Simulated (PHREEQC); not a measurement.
PHREEQC input (ion-association model, phreeqc.dat):

```
SOLUTION 1
  temp 20
  units mmol/kgw
  pH 7 charge
  F 11.86
  K 0.86
  Si 0.0051
END
```

Output (species under 1e-08 mol/kgw left out):

```
Initial solution 1.

-----------------------------Solution composition------------------------------

	Elements           Molality       Moles

	F                 1.186e-02   1.186e-02
	K                 8.600e-04   8.600e-04
	Si                5.100e-06   5.100e-06

----------------------------Description of solution----------------------------

                                       pH  =   2.662      Charge balance
                                       pe  =   4.000
    Specific Conductance (µS/cm,  20°C)  = 883
                        Density (g/cm³)  =   0.99836
                               Volume (L)  =   1.00191
                        Activity of water  =   1.000
                 Ionic strength (mol/kgw)  =   3.168e-03
                       Mass of water (kg)  =   1.000e+00
                 Total alkalinity (eq/kg)  =  -1.100e-02
                       Temperature (°C)  =  20.00
                  Electrical balance (eq)  =  -1.769e-16
 Percent error, 100*(Cat-|An|)/(Cat+|An|)  =  -0.00
                               Iterations  =  20
                                  Total H  = 1.110234e+02
                                  Total O  = 5.550622e+01

----------------------------Distribution of species----------------------------

                                               Log       Log       Log    mole V
   Species          Molality    Activity  Molality  Activity     Gamma  cm³/mol

   H+              2.303e-03   2.177e-03    -2.638    -2.662    -0.024      0.00
   H2O             5.551e+01   9.997e-01     1.744    -0.000     0.000     18.05
F             1.186e-02
   HF              8.580e-03   8.586e-03    -2.067    -2.066     0.000     12.26
   F-              3.057e-03   2.874e-03    -2.515    -2.541    -0.027     -1.36
   HF2-            9.651e-05   9.080e-05    -4.015    -4.042    -0.026     21.83
   SiF6-2          5.100e-06   4.011e-06    -5.292    -5.397    -0.104     42.32
K             8.600e-04
   K+              8.600e-04   8.087e-04    -3.066    -3.092    -0.027      8.86
Si            5.100e-06
   SiF6-2          5.100e-06   4.011e-06    -5.292    -5.397    -0.104     42.32

------------------------------Saturation indices-------------------------------

  Phase               SI** log IAP   log K(293 K,   1 atm)

  Chalcedony       -6.27     -9.88   -3.61  SiO2
  H2(g)           -13.36    -16.45   -3.09  H2
  H2O(g)           -1.63     -0.00    1.63  H2O
  O2(g)           -58.26    -61.12   -2.85  O2
  Quartz           -5.83     -9.88   -4.06  SiO2
  SiO2(a)          -7.13     -9.88   -2.75  SiO2

**For a gas, SI = log10(fugacity). Fugacity = pressure * phi / 1 atm.
  For ideal gases, phi = 1.
```

Precipitation was switched off in this run. Complexes and solids missing from the database can't appear. SiF6-2 is the database's only silicon fluoride. Rows of some solids may be left out of the saturation table. The pe isn't typed and stays at its default of 4, so the indices of metals, sulfur and redox gases mean little.
